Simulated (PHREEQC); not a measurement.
30 mol of Barite (BaSO4) is brought to equilibrium with 1 kg of water, with rising amounts of NaCl, at 20 °C. No CO2 enters from the air. Solids allowed: Barite. Others were left out.

Equilibrium calculation in PHREEQC: Pitzer model, pitzer.dat.

Task: Predict dissolved Ba (mol/kgw), dissolved S (mol/kgw), Ba+2 (mol/kgw) at NaCl added (mol) = 0, 0.833.

Result: 
```csv
NaCl added (mol),dissolved Ba (mol/kgw),dissolved S (mol/kgw),Ba+2 (mol/kgw)
0,1.17e-5,1.17e-5,1.17e-5
0.833,8.91e-5,8.91e-5,8.91e-5
```

Species that the database lacks are ignored.
